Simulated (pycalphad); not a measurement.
## Phase fields of Si-Ti as a text map

Computed with pycalphad from the COST 507 light-alloy database (1999), at 1 atm. These are 1990s assessments: newer ones move some temperatures and phases. Diffusion is slow at the low end, where real alloys seldom reach equilibrium.

Columns run from 0.2 at.% Ti, then 2 to 98 at.% in steps of 2, to 99.8 at.%; rows are temperatures in °C.

```
 2187 aaaaaaaaaaaaaaaaaaaaaaaaaaaaaaaaaaaaaaaaaaaaaaaaaaa
 2117 aaaaaaaaaaaaaaaaaaaaaaaaaaaaaaabaaaaaaaaaaaaaaaaaaa
 2047 aaaaaaaaaaaaaaaaaaaaaaaaaaaabbbcbbbaaaaaaaaaaaaaaaa
 1977 aaaaaaaaaaaaaaaaaaaaaaaaaaabbbbcbbbbaaaaaaaaaaaaaaa
 1907 aaaaaaaaaaaaaaaaaaaaaaaaaaddeeecbbbbbaaaaaaaaaaaaaa
 1837 aaaaaaaaaaaaaaaaaaaaaaaaddddeeecbbbbbbaaaaaaaaaaaaa
 1767 aaaaaaaaaaaaaaaaaaaaaaadddddeeecbbbbbbbaaaaaaaaaaaa
 1697 aaaaaaaaaaaaaaaaaaaaaaddddddeeecbbbbbbbbaaaaaaaaaaa
 1627 aaaaaaaaaaaaaaaaaaaaadddddddeeecbbbbbbbbbaaaaaaaafg
 1557 aaaaaaaaaaaaaaaaaaaahhhhh?iieeecbbbbbbbbbbaaaaafffg
 1487 aaaaaaaaaaaaaaaaaaahhhhhh?iieeecbbbbbbbbbbaaaaffffg
 1417 aaaaaaaaaaaaajjjjkkkkkkkk?iieeeccbbbbbbbbbbaaffffgg
 1347 lllllllllajjjjjjjkkkkkkkk?iieeeccbbbbbbbbbbbffffggg
 1277 mmmmmmmmmmmmmmmmmkkkkkkkk?iieeeccnnnnnnnnnnnnnnnggg
 1207 mmmmmmmmmmmmmmmmmkkkkkkkk?iieeeccnnnnnnnnnnnnnnnngg
 1137 mmmmmmmmmmmmmmmmmkkkkkkkk?iieeecoooooopppppppppppgg
 1067 mmmmmmmmmmmmmmmmmkkkkkkkk?iieeecoooooopppppppppppgg
  997 mmmmmmmmmmmmmmmmmkkkkkkkk?iieeecoooooopppppppppppgg
  927 mmmmmmmmmmmmmmmmmkkkkkkkk?iieeecooooooppppppppppppg
  857 mmmmmmmmmmmmmmmmmkkkkkkkk?iieeecooooooqqqqqqqqqqqqr
  787 mmmmmmmmmmmmmmmmmkkkkkkkk?iieeecooooooqqqqqqqqqqqqr
  717 mmmmmmmmmmmmmmmmmkkkkkkkk?iieeecooooooqqqqqqqqqqqqr
  647 mmmmmmmmmmmmmmmmmkkkkkkkk?iieeeeooooooqqqqqqqqqqqqr
  577 mmmmmmmmmmmmmmmmmkkkkkkkk?iieeeeooooooqqqqqqqqqqqqr
  507 mmmmmmmmmmmmmmmmmkkkkkkkk?iieeeeooooooqqqqqqqqqqqqr
  437 mmmmmmmmmmmmmmmmmkkkkkkkk?iieeeeooooooqqqqqqqqqqqqr
  367 mmmmmmmmmmmmmmmmmkkkkkkkk?iieeeeooooooqqqqqqqqqqqqr
  297 mmmmmmmmmmmmmmmmmkkkkkkkk?iieeeeooooooqqqqqqqqqqqqr
  227 mmmmmmmmmmmmmmmmmkkkkkkkk?iieeeeooooooqqqqqqqqqqqqr
```

Key: a = liquid; b = liquid + SI3TI5; c = SI3TI5; d = liquid + SI4TI5; e = SI3TI5 + SI4TI5; f = bcc + liquid; g = bcc; h = liquid + SITI; i = SI4TI5 + SITI; j = liquid + SI2TI; k = SI2TI + SITI; l = diamond (Si) + liquid; m = diamond (Si) + SI2TI; n = bcc + SI3TI5; o = SI3TI5 + SITI3; p = bcc + SITI3; q = hcp + SITI3; r = hcp.

Database names, with the compositions (at.%) that they take in these runs: SI3TI5: Ti 60-64 Si 36-40; SI4TI5: Ti 56 Si 44; SITI: Si 50 Ti 50; SI2TI: Si 67 Ti 33; SITI3: Ti 75 Si 25.
